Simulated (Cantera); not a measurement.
# Thermodynamics of carbon deposition, reforming and gasification, feed C2H4 + O2 + N2

Input: 1 mol C2H4, 1.5 mol O2, a varied amount of N2, held at 375 °C and 0.100 bar.

Cantera equilibrium calculation (NASA polynomials, part measured and part estimated; ideal gas, pure solids and liquids). Candidate condensed phases: C, C6H6, C7H8, C8H18, H2O; 136 gas species. Equilibrium is a limit: real reactors are often held back by kinetics, nucleation or transport.

| n(N2) (mol) | log p N2 | log p H2O | log p CO2 | log p H2 | log p CH4 | log p CO | log p NH3 | log p C2H6 | n C(graphite) |
|---|---|---|---|---|---|---|---|---|---|
| 0.32 | -1.98 | -1.44 | -1.52 | -1.80 | -2.17 | -3.08 | -5.41 | -8.32 | 0.833 |
| 0.47 | -1.84 | -1.47 | -1.54 | -1.82 | -2.20 | -3.09 | -5.36 | -8.36 | 0.833 |
| 0.67 | -1.71 | -1.50 | -1.56 | -1.83 | -2.23 | -3.10 | -5.32 | -8.41 | 0.832 |
| 0.97 | -1.59 | -1.54 | -1.60 | -1.86 | -2.28 | -3.12 | -5.29 | -8.48 | 0.831 |
| 1.4 | -1.48 | -1.59 | -1.64 | -1.89 | -2.34 | -3.14 | -5.28 | -8.57 | 0.830 |
| 2 | -1.38 | -1.66 | -1.70 | -1.92 | -2.41 | -3.17 | -5.29 | -8.69 | 0.828 |
| 2.9 | -1.30 | -1.74 | -1.77 | -1.97 | -2.51 | -3.21 | -5.32 | -8.83 | 0.825 |
| 4.2 | -1.22 | -1.84 | -1.86 | -2.03 | -2.63 | -3.25 | -5.37 | -9.01 | 0.820 |
| 6 | -1.17 | -1.96 | -1.95 | -2.10 | -2.76 | -3.30 | -5.45 | -9.20 | 0.814 |
| 8.7 | -1.13 | -2.09 | -2.06 | -2.18 | -2.92 | -3.35 | -5.54 | -9.44 | 0.806 |
log p: log10 of the partial pressure in bar; n: condensed amount in mol.

From 0.32 mol N2 to 8.7 mol N2 the condensed part is C(graphite). The main C-bearing gas is CO2 throughout. The share of C in condensed phases is highest at 0.32 mol N2 (41.7 %) and lowest at 8.7 mol N2 (40.3 %).
